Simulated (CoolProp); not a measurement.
The fluid at 405.78 K and 1.48 MPa is throttled through a valve to 0.229 MPa with no heat exchange. The same conditions are run with several fluids, on thermodynamics alone (safety and materials aside).

Values from CoolProp's reference Helmholtz-energy equation of state of each fluid (methanol: de Reuck 1993; ethanol: Schroeder 2014; cyclohexane: Zhou 2014; tetrahydrofuran: Fiedler 2023; n-dodecane: Lemmon 2004).

```json
[
 {"fluid": "methanol", "temperature change (K)": "-45.9", "final phase": "two-phase, vapour fraction 0.143", "final density (kg/m³)": "18.1"},
 {"fluid": "ethanol", "temperature change (K)": "?", "final phase": "two-phase, vapour fraction 0.134", "final density (kg/m³)": "25.9"},
 {"fluid": "cyclohexane", "temperature change (K)": "?", "final phase": "?", "final density (kg/m³)": "39.4"},
 {"fluid": "tetrahydrofuran", "temperature change (K)": "?", "final phase": "?", "final density (kg/m³)": "26.6"},
 {"fluid": "n-dodecane", "temperature change (K)": "?", "final phase": "liquid", "final density (kg/m³)": "665"}
]
```

What belongs in the gaps?


- ethanol, temperature change (K): -32.0
- cyclohexane, temperature change (K): -22.1
- cyclohexane, final phase: two-phase, vapour fraction 0.156
- tetrahydrofuran, temperature change (K): -39.2
- tetrahydrofuran, final phase: two-phase, vapour fraction 0.209
- n-dodecane, temperature change (K): +0.4
